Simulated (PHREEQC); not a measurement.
Predominance of Cd at 25 °C: total Cd 7e-07 mol/kgw, in an inert sodium salt; pH is set by adding NaOH or an inert acid, and the ionic strength runs from 0.010 to 0.54 mol/kgw over the map. No CO2 enters from the air. The second axis is log10 of total C(4) in mol/kgw; Cd is present as Cd, under 0.21 atm of O2. Solids allowed: Cd(OH)2, Otavite. Others were left out.  Each point names the form that holds most of the Cd.

Computed with PHREEQC (ion-association model, wateq4f.dat).

**Question.** Which form predominates at each of these points? (1) pH 10.75, log total C(4) -2; (2) pH 5.69, log total C(4) -6.5; (3) pH 11.88, log total C(4) -3.5; (4) pH 11.88, log total C(4) -6; (5) pH 8.5, log total C(4) -7.

**Answer.** (1) Otavite (solid); (2) Cd+2; (3) Cd(OH)2 (solid); (4) Cd(OH)2 (solid); (5) Cd+2.

Phases and species missing from the database can't appear, and slow reactions may keep a real system off this map.
